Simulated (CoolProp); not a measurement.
CF3OCH3 (HFE-143m) along the isotherm -28.15 °C: density (kg/m³) from the reference equation and from simpler models built on Tc = 104.8 °C, pc = 3.645 MPa, ω = 0.289; each cubic takes its own stable root.

Computed with CoolProp (reference Helmholtz-energy equation of state, Akasaka 2012).

```csv
p (MPa),phase,reference
0.48,liquid,1250
0.96,liquid,1251
1.44,liquid,1252
1.92,liquid,1254
2.4,liquid,1255
2.88,liquid,1256
```

Problem. How far does each simpler model (Redlich-Kwong, Soave-Redlich-Kwong) lie from the reference over these 6 states: mean and median of the absolute difference, and the worst?

Solution. 
- Redlich-Kwong: mean 18.8 %, median 18.8 %, worst -19.0 % at -28.15 °C and 0.48 MPa
- Soave-Redlich-Kwong: mean 15.6 %, median 15.6 %, worst -15.8 % at -28.15 °C and 0.48 MPa
